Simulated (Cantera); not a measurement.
**Oxide etching and cleaning by halides: SiO2 + HF + O2**

Input: 1 mol SiO2, a varied amount of HF, 6.7 mol O2, held at 0.000220 bar.

Equilibrium computed with Cantera from the NASA thermochemical tables; the gas is ideal and each condensed phase is pure. Candidate condensed phases: H2O, Si, SiO2; 38 gas species. The tables' values for SiF2, SiF3 are old estimates. Rates play no part.

Question: Map the stable condensed phases over T = 773, 798, 823, 848, 873, 898, 923, 948, 973, 998, 1023, 1048 K and n(HF) in mol = 5, 6.1, 7.4, 9.1, 11, 14, 17, 20, 25, 30.

Answer: 
```
T in K \ n(HF) in mol
           5 6.1 7.4 9.1  11  14  17  20  25  30
   1048    A   A   A   A   A   A   A   A   A   B
   1023    A   A   A   A   A   A   A   A   B   B
    998    A   A   A   A   A   A   A   A   B   B
    973    A   A   A   A   A   A   A   A   B   B
    948    A   A   A   A   A   A   A   B   B   B
    923    A   A   A   A   A   A   A   B   B   B
    898    A   A   A   A   A   A   B   B   B   B
    873    A   A   A   A   A   A   B   B   B   B
    848    A   A   A   A   A   B   B   B   B   B
    823    A   A   A   A   A   B   B   B   B   B
    798    A   A   A   A   A   B   B   B   B   B
    773    A   A   A   A   B   B   B   B   B   B
```
A: SiO2; B: gas only.
